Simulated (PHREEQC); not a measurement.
PHREEQC input (ion-association model, wateq4f.dat):

```
SOLUTION_SPECIES
  PO4-3 + 3H+ = H3PO4  # constants of phreeqc.dat
    -log_k 21.721
    -delta_h -10.1 kJ
SOLUTION 1
  temp 20
  units mol/kgw
  pH 7 charge
  C(4) 0.0011
  Na 0.0011
  P 0.15
  K 0.15
END
```

Output (species under 1e-10 mol/kgw left out):

```
Initial solution 1.

-----------------------------Solution composition------------------------------

	Elements           Molality       Moles

	C(4)              1.100e-03   1.100e-03
	K                 1.500e-01   1.500e-01
	Na                1.100e-03   1.100e-03
	P                 1.500e-01   1.500e-01

----------------------------Description of solution----------------------------

                                       pH  =   4.772      Charge balance
                                       pe  =   4.000
                        Activity of water  =   0.995
                 Ionic strength (mol/kgw)  =   1.522e-01
                       Mass of water (kg)  =   1.000e+00
                 Total alkalinity (eq/kg)  =   1.100e-03
                       Total CO2 (mol/kg)  =   1.100e-03
                       Temperature (°C)  =  20.00
                  Electrical balance (eq)  =   1.288e-14
 Percent error, 100*(Cat-|An|)/(Cat+|An|)  =   0.00
                               Iterations  =  12
                                  Total H  = 1.113114e+02
                                  Total O  = 5.610845e+01

----------------------------Distribution of species----------------------------

                                               Log       Log       Log    mole V
   Species          Molality    Activity  Molality  Activity     Gamma  cm³/mol

   H+              2.087e-05   1.690e-05    -4.680    -4.772    -0.092      0.00
   OH-             5.471e-10   3.997e-10    -9.262    -9.398    -0.136     (0)
   H2O             5.551e+01   9.949e-01     1.744    -0.002     0.000     18.05
C(4)          1.100e-03
   CO2             1.065e-03   1.103e-03    -2.973    -2.958     0.015     (0)
   HCO3-           3.526e-05   2.695e-05    -4.453    -4.569    -0.117     (0)
   NaHCO3          1.222e-08   1.266e-08    -7.913    -7.898     0.015     (0)
   CO3-2           1.968e-10   6.716e-11    -9.706   -10.173    -0.467     (0)
K             1.500e-01
   K+              1.499e-01   1.101e-01    -0.824    -0.958    -0.134     (0)
   KHPO4-          1.137e-04   8.694e-05    -3.944    -4.061    -0.117     (0)
Na            1.100e-03
   Na+             1.099e-03   8.354e-04    -2.959    -3.078    -0.119     (0)
   NaHPO4-         8.632e-07   6.598e-07    -6.064    -6.181    -0.117     (0)
   NaHCO3          1.222e-08   1.266e-08    -7.913    -7.898     0.015     (0)
P             1.500e-01
   H2PO4-          1.484e-01   1.134e-01    -0.829    -0.945    -0.117     (0)
   HPO4-2          1.227e-03   4.050e-04    -2.911    -3.393    -0.482     (0)
   H3PO4           2.564e-04   2.656e-04    -3.591    -3.576     0.015     (0)
   KHPO4-          1.137e-04   8.694e-05    -3.944    -4.061    -0.117     (0)
   NaHPO4-         8.632e-07   6.598e-07    -6.064    -6.181    -0.117     (0)
   PO4-3           1.183e-10   9.762e-12    -9.927   -11.010    -1.083     (0)

------------------------------Saturation indices-------------------------------

  Phase               SI** log IAP   log K(293 K,   1 atm)

  CO2(g)           -1.55     -2.96   -1.41  CO2
  H2(g)           -17.54    -20.67   -3.13  H2
  H2O(g)           -1.64     -0.00    1.64  H2O
  Nahcolite        -7.05     -7.65   -0.59  NaHCO3
  Natron          -14.84    -16.35   -1.51  Na2CO3:10H2O
  O2(g)           -49.83    -52.68   -2.85  O2
  Thermonatrite   -16.49    -16.33    0.16  Na2CO3:H2O
  Trona           -23.41    -23.98   -0.57  NaHCO3:Na2CO3:2H2O

**For a gas, SI = log10(fugacity). Fugacity = pressure * phi / 1 atm.
  For ideal gases, phi = 1.
```

No solid was allowed to form. Complexes and solids missing from the database can't appear. H3PO4, which wateq4f.dat lacks, is added to it with the constant of phreeqc.dat. Rows of some solids may be left out of the saturation table. The pe isn't typed and stays at its default of 4, so the indices of metals, sulfur and redox gases mean little.
